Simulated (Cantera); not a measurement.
Reactions in the system C-Cl-H

Standard-state values (1 bar) from the NASA 1993 polynomials, evaluated with Cantera. Values are per mole of reaction as written; species without (g) are pure solids or liquids, kept so even where they would boil at 1 bar.

2 CHCl₃(g) ⇌ C₂H₂(g) + 6 Cl(g)

```json
[
 {"T (K)": "300", "ΔH° (kJ)": "1161.9", "ΔS° (J/K)": "601.0", "ΔG° (kJ)": "981.6", "log10 K": "-170.91"},
 {"T (K)": "1100", "ΔH° (kJ)": "1179.4", "ΔS° (J/K)": "634.5", "ΔG° (kJ)": "481.4", "log10 K": "-22.86"},
 {"T (K)": "1150", "ΔH° (kJ)": "1179.8", "ΔS° (J/K)": "634.9", "ΔG° (kJ)": "449.7", "log10 K": "-20.43"},
 {"T (K)": "1200", "ΔH° (kJ)": "1180.2", "ΔS° (J/K)": "635.3", "ΔG° (kJ)": "417.9", "log10 K": "-18.19"},
 {"T (K)": "1250", "ΔH° (kJ)": "1180.6", "ΔS° (J/K)": "635.5", "ΔG° (kJ)": "386.2", "log10 K": "-16.14"},
 {"T (K)": "1300", "ΔH° (kJ)": "1180.9", "ΔS° (J/K)": "635.8", "ΔG° (kJ)": "354.4", "log10 K": "-14.24"},
 {"T (K)": "1350", "ΔH° (kJ)": "1181.2", "ΔS° (J/K)": "636.0", "ΔG° (kJ)": "322.6", "log10 K": "-12.48"},
 {"T (K)": "1400", "ΔH° (kJ)": "1181.5", "ΔS° (J/K)": "636.2", "ΔG° (kJ)": "290.8", "log10 K": "-10.85"}
]
```

2 CHCl₃(g) + 5 C₂H₆(g) ⇌ 6 Cl(g) + 4 C₃H₈(g)

```
T (K)  ΔH° (kJ)  ΔS° (J/K)  ΔG° (kJ)  log10 K
-----  --------  ---------  --------  -------
300       934.2      335.2     833.7  -145.15
1100      960.2      378.2     544.1   -25.84
1150      961.5      379.4     525.2   -23.85
1200      962.8      380.5     506.2   -22.03
1250      964.0      381.5     487.1   -20.36
1300      965.3      382.5     468.0   -18.80
1350      966.5      383.4     448.9   -17.37
1400      967.7      384.3     429.7   -16.03
```

CH₂Cl₂(g) ⇌ C + 2 Cl(g) + H₂(g)

```json
[
 {"T (K)": "300", "ΔH° (kJ)": "338.0", "ΔS° (J/K)": "196.5", "ΔG° (kJ)": "279.1", "log10 K": "-48.59"},
 {"T (K)": "1100", "ΔH° (kJ)": "351.9", "ΔS° (J/K)": "222.2", "ΔG° (kJ)": "107.5", "log10 K": "-5.10"},
 {"T (K)": "1150", "ΔH° (kJ)": "352.3", "ΔS° (J/K)": "222.6", "ΔG° (kJ)": "96.3", "log10 K": "-4.38"},
 {"T (K)": "1200", "ΔH° (kJ)": "352.6", "ΔS° (J/K)": "222.9", "ΔG° (kJ)": "85.2", "log10 K": "-3.71"},
 {"T (K)": "1250", "ΔH° (kJ)": "353.0", "ΔS° (J/K)": "223.1", "ΔG° (kJ)": "74.1", "log10 K": "-3.09"},
 {"T (K)": "1300", "ΔH° (kJ)": "353.3", "ΔS° (J/K)": "223.4", "ΔG° (kJ)": "62.9", "log10 K": "-2.53"},
 {"T (K)": "1350", "ΔH° (kJ)": "353.6", "ΔS° (J/K)": "223.6", "ΔG° (kJ)": "51.7", "log10 K": "-2.00"},
 {"T (K)": "1400", "ΔH° (kJ)": "353.8", "ΔS° (J/K)": "223.8", "ΔG° (kJ)": "40.5", "log10 K": "-1.51"}
]
```
